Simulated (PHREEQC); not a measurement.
# Alkaline etch or developer

Consider water at 20 °C with 0.0035 mol/kgw NH3 and 0.083 mol/kgw NaAlO2. Closed to the air; pH follows from the charge balance.

Computed with PHREEQC (ion-association model, phreeqc.dat).

**Question.** Give the saturation index SI = log(IAP/K) of Gibbsite (Al(OH)3), Al(OH)3(a) (Al(OH)3), before anything precipitates. Which could form?

**Answer.** Gibbsite +3.07; Al(OH)3(a) +0.34. Supersaturated: Gibbsite, Al(OH)3(a). (pH 10.54.)

A positive SI says that a solid can form, not how fast.
